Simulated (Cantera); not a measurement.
A Cantera script and what it prints.

```python
import numpy as np
import cantera as ct

gas_names = [...]  # 95 gases of nasa_gas.yaml made of C, F, H
cond_names = """
    C(gr) C6H6(L) C7H8(L) C8H18(L),n-octa
""".split()


# ... load() reads the species with a 1 bar reference pressure and builds the phases ...
atoms = {
    'C2F6': {'C': 2, 'F': 6},
    'H2': {'H': 2},
}
top_T = {'C(gr)': 4500}  # K; cautious upper limits of use, not melting points


# ... equilibrate(T, P, feed) seeds the gas with the atoms and calls Mixture.equilibrate('TP', solver="vcs", rtol=1e-11, max_steps=5000) ...
results = []
feed = {'C2F6': 1, 'H2': 0.27}  # mol
T = 2173  # K
for P in [1, 3.6, 13, 46, 170, 600, 2200, 7700, 28000, 100000]:
    mix = equilibrate(T, P, feed)
    results.append((T, P, feed, dict(zip(mix.species_names, mix.species_moles))))
    x = sorted(zip(gas.X, gas.species_names), reverse=True)
    print(f"T = {T:g} K  P = {P:g} Pa  gas = {mix.phase_moles(0):.4g} mol")
    print("   x: " + "  ".join(f"{s} {v:.3e}" for v, s in x if v > 1e-06))
    print("   condensed (mol): " + ("  ".join(f"{mix.phase(i).name} {mix.phase_moles(i):.4g}"
          for i in range(1, mix.n_phases) if mix.phase_moles(i) > 1e-12) or "none"))
```

It prints:

```
T = 2173 K  P = 1 Pa  gas = 5.93 mol
   x: F 8.874e-01  HF 9.088e-02  CF2 1.230e-02  CF 9.009e-03  H 1.872e-04  C3 1.388e-04  C 9.391e-05  C2 1.207e-05  CF3 4.335e-06
   condensed (mol): C(gr) 1.87
T = 2173 K  P = 3.6 Pa  gas = 5.762 mol
   x: F 8.562e-01  HF 9.366e-02  CF2 4.123e-02  CF 8.692e-03  H 5.555e-05  CF3 5.047e-05  C3 3.857e-05  CF4 3.549e-05  C 2.609e-05  C2 3.352e-06
   condensed (mol): C(gr) 1.711
T = 2173 K  P = 13 Pa  gas = 5.336 mol
   x: F 7.692e-01  CF2 1.202e-01  HF 1.012e-01  CF 7.809e-03  CF4 1.089e-03  CF3 4.772e-04  H 1.850e-05  C3 1.068e-05  C 7.224e-06  C2F2 2.667e-06
   condensed (mol): C(gr) 1.308
T = 2173 K  P = 46 Pa  gas = 4.561 mol
   x: F 5.980e-01  CF2 2.570e-01  HF 1.184e-01  CF4 1.762e-02  CF 6.071e-03  CF3 2.808e-03  H 7.867e-06  C2F2 5.704e-06  C3 3.018e-06  C 2.042e-06
   condensed (mol): C(gr) 0.7067
T = 2173 K  P = 170 Pa  gas = 3.474 mol
   x: F 3.627e-01  CF2 3.493e-01  HF 1.555e-01  CF4 1.203e-01  CF3 8.552e-03  CF 3.682e-03  C2F2 7.752e-06  H 4.610e-06  C2F4 2.701e-06
   condensed (mol): C(gr) 0.3261
T = 2173 K  P = 600 Pa  gas = 2.671 mol
   x: CF4 3.078e-01  CF2 2.975e-01  HF 2.022e-01  F 1.781e-01  CF3 1.262e-02  CF 1.808e-03  C2F4 6.912e-06  C2F2 6.600e-06  H 3.458e-06  CHF3 1.146e-06
   condensed (mol): C(gr) 0.3446
T = 2173 K  P = 2200 Pa  gas = 2.26 mol
   x: CF4 4.787e-01  HF 2.390e-01  CF2 1.937e-01  F 7.507e-02  CF3 1.271e-02  CF 7.622e-04  C2F4 1.075e-05  C2F2 4.299e-06  CHF3 3.235e-06  H 2.645e-06
   condensed (mol): C(gr) 0.45
T = 2173 K  P = 7700 Pa  gas = 2.078 mol
   x: CF4 5.838e-01  HF 2.599e-01  CF2 1.144e-01  F 3.083e-02  CF3 1.078e-02  CF 3.130e-04  C2F4 1.311e-05  CHF3 7.268e-06  C2F2 2.537e-06  H 2.001e-06
   condensed (mol): C(gr) 0.5261
T = 2173 K  P = 28000 Pa  gas = 1.99 mol
   x: CF4 6.451e-01  HF 2.713e-01  CF2 6.303e-02  F 1.200e-02  CF3 8.413e-03  CF 1.219e-04  CHF3 1.521e-05  C2F4 1.448e-05  H 1.476e-06  C2F2 1.399e-06
   condensed (mol): C(gr) 0.5738
T = 2173 K  P = 100000 Pa  gas = 1.948 mol
   x: CF4 6.776e-01  HF 2.771e-01  CF2 3.418e-02  CF3 6.349e-03  F 4.678e-03  CF 4.749e-05  CHF3 3.009e-05  C2F4 1.521e-05  H 1.083e-06
   condensed (mol): C(gr) 0.6008
```

Cantera equilibrium calculation (NASA polynomials, part measured and part estimated; ideal gas, pure solids and liquids). The feed counts by its element totals alone. The tables' values for C2F4 are old estimates; treat these amounts as uncertain. Gases not in the tables: C2F6 and larger saturated fluorocarbons.
